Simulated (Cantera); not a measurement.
Feed: 1 mol SiF4, 0.4 mol C2H2, a varied amount of H2, at 1000 Pa.

Points: T (K) = 973, 1073, 1173, 1273, 1373, 1473, 1573, 1673, 1773, 1873, 1973, 2073, 2173, 2273; n(H2) (mol) = 5.7, 11, 20, 37, 70, 130, 250, 460, 870, 1600.

Cantera's Mixture.equilibrate('TP', solver="vcs", rtol=1e-11, max_steps=5000) on the NASA tables stopped like this:

```
ERROR: FAILURE its = 5001!

*******************************************************************************
CanteraError thrown by MultiPhase::equilibrate:
VCS solver failed. Return code: -1
*******************************************************************************
```

Task: What got this run through?

Result: This is not unique; one that fits is The failure is numerical, not chemical. The same input converged with solver="gibbs", rtol=1e-10, max_steps=50000, and the result passed a check of the equilibrium conditions:
```
    973        5.7  C(gr)
    973         11  C(gr)
    973         20  C(gr)
    973         37  C(gr)
    973         70  C(gr)
    973        130  C(gr)
    973        250  C(gr) + SiC(b)
    973        460  C(gr) + SiC(b)
    973        870  SiC(b)
    973       1600  SiC(b)
   1073        5.7  C(gr)
   1073         11  C(gr)
   1073         20  C(gr)
   1073         37  C(gr) + SiC(b)
   1073         70  C(gr) + SiC(b)
   1073        130  C(gr) + SiC(b)
   1073        250  C(gr) + SiC(b)
   1073        460  C(gr) + SiC(b)
   1073        870  C(gr) + SiC(b)
   1073       1600  C(gr) + SiC(b)
   1173        5.7  C(gr)
   1173         11  C(gr) + SiC(b)
   1173         20  C(gr) + SiC(b)
   1173         37  C(gr) + SiC(b)
   1173         70  C(gr) + SiC(b)
   1173        130  C(gr) + SiC(b)
   1173        250  C(gr) + SiC(b)
   1173        460  C(gr) + SiC(b)
   1173        870  C(gr) + SiC(b)
   1173       1600  C(gr) + SiC(b)
   1273        5.7  C(gr) + SiC(b)
   1273         11  C(gr) + SiC(b)
   1273         20  C(gr) + SiC(b)
   1273         37  C(gr) + SiC(b)
   1273         70  C(gr) + SiC(b)
   1273        130  C(gr) + SiC(b)
   1273        250  C(gr) + SiC(b)
   1273        460  C(gr) + SiC(b)
   1273        870  C(gr) + SiC(b)
   1273       1600  C(gr) + SiC(b)
   1373        5.7  C(gr) + SiC(b)
   1373         11  C(gr) + SiC(b)
   1373         20  C(gr) + SiC(b)
   1373         37  C(gr) + SiC(b)
   1373         70  C(gr) + SiC(b)
   1373        130  C(gr) + SiC(b)
   1373        250  C(gr) + SiC(b)
   1373        460  C(gr) + SiC(b)
   1373        870  C(gr) + SiC(b)
   1373       1600  SiC(b)
   1473        5.7  C(gr) + SiC(b)
   1473         11  C(gr) + SiC(b)
   1473         20  C(gr) + SiC(b)
   1473         37  C(gr) + SiC(b)
   1473         70  C(gr) + SiC(b)
   1473        130  C(gr) + SiC(b)
   1473        250  C(gr) + SiC(b)
   1473        460  C(gr) + SiC(b)
   1473        870  SiC(b)
   1473       1600  SiC(b)
   1573        5.7  C(gr)
   1573         11  C(gr) + SiC(b)
   1573         20  C(gr) + SiC(b)
   1573         37  C(gr) + SiC(b)
   1573         70  C(gr) + SiC(b)
   1573        130  C(gr) + SiC(b)
   1573        250  C(gr) + SiC(b)
   1573        460  C(gr) + SiC(b)
   1573        870  SiC(b)
   1573       1600  SiC(b)
   1673        5.7  C(gr)
   1673         11  C(gr) + SiC(b)
   1673         20  C(gr) + SiC(b)
   1673         37  C(gr) + SiC(b)
   1673         70  C(gr) + SiC(b)
   1673        130  C(gr) + SiC(b)
   1673        250  C(gr) + SiC(b)
   1673        460  SiC(b)
   1673        870  SiC(b)
   1673       1600  SiC(b)
   1773        5.7  C(gr)
   1773         11  C(gr)
   1773         20  C(gr) + SiC(b)
   1773         37  C(gr) + SiC(b)
   1773         70  C(gr) + SiC(b)
   1773        130  C(gr) + SiC(b)
   1773        250  SiC(b)
   1773        460  SiC(b)
   1773        870  SiC(b)
   1773       1600  SiC(b)
   1873        5.7  C(gr)
   1873         11  C(gr)
   1873         20  C(gr) + SiC(b)
   1873         37  C(gr) + SiC(b)
   1873         70  C(gr) + SiC(b)
   1873        130  C(gr) + SiC(b)
   1873        250  SiC(b)
   1873        460  SiC(b)
   1873        870  SiC(b)
   1873       1600  SiC(b)
   1973        5.7  C(gr)
   1973         11  C(gr)
   1973         20  C(gr) + SiC(b)
   1973         37  C(gr) + SiC(b)
   1973         70  C(gr) + SiC(b)
   1973        130  C(gr) + SiC(b)
   1973        250  SiC(b)
   1973        460  SiC(b)
   1973        870  SiC(b)
   1973       1600  SiC(b)
   2073        5.7  C(gr)
   2073         11  C(gr)
   2073         20  C(gr)
   2073         37  C(gr) + SiC(b)
   2073         70  C(gr) + SiC(b)
   2073        130  C(gr) + SiC(b)
   2073        250  SiC(b)
   2073        460  SiC(b)
   2073        870  gas only
   2073       1600  gas only
   2173        5.7  C(gr)
   2173         11  C(gr)
   2173         20  C(gr)
   2173         37  C(gr) + SiC(b)
   2173         70  C(gr) + SiC(b)
   2173        130  C(gr) + SiC(b)
   2173        250  gas only
   2173        460  gas only
   2173        870  gas only
   2173       1600  gas only
   2273        5.7  C(gr)
   2273         11  C(gr)
   2273         20  C(gr)
   2273         37  C(gr)
   2273         70  C(gr)
   2273        130  gas only
   2273        250  gas only
   2273        460  gas only
   2273        870  gas only
   2273       1600  gas only
```

The gas is ideal and each condensed phase is pure. The tables' values for SiF2, SiF3 are old estimates.
